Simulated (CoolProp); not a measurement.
The fluid at 406.2 K and 0.151 MPa flows at 2.3 m/s in a round tube of 4.6 mm bore and 1.5 µm roughness, fully developed (64/Re and Nu = 3.66 if laminar; Colebrook and Gnielinski if turbulent). The same conditions are run with several fluids, on thermodynamics alone (safety and materials aside).

Values from CoolProp's reference Helmholtz-energy equation of state of each fluid (ammonia: Gao 2020; R227EA: Lemmon 2016; propylene: Lemmon 2013; methane: Setzmann 1991; CHF3 (R23): Penoncello 2003).

```csv
fluid,Reynolds number,Darcy friction factor,pressure drop (Pa/m),heat-transfer coefficient (W/(m² K)),mass flow (kg/h)
ammonia,?,0.112,49.4,30.4,0.105
R227EA,?,0.0374,166,78.8,1.06
propylene,1720,0.0372,?,23.7,?
methane,526,0.122,?,40.7,0.0988
CHF3 (R23),1680,0.0381,?,15.5,0.432
```

### Question
Complete the blanks.

### Answer

- ammonia, Reynolds number: 570
- R227EA, Reynolds number: 5170
- propylene, pressure drop (Pa/m): 40.5
- propylene, mass flow (kg/h): 0.261
- methane, pressure drop (Pa/m): 50.2
- CHF3 (R23), pressure drop (Pa/m): 68.8

Transport values come from each fluid's own correlations; those of R227EA, propylene are estimates that may be off by 10 % or more.
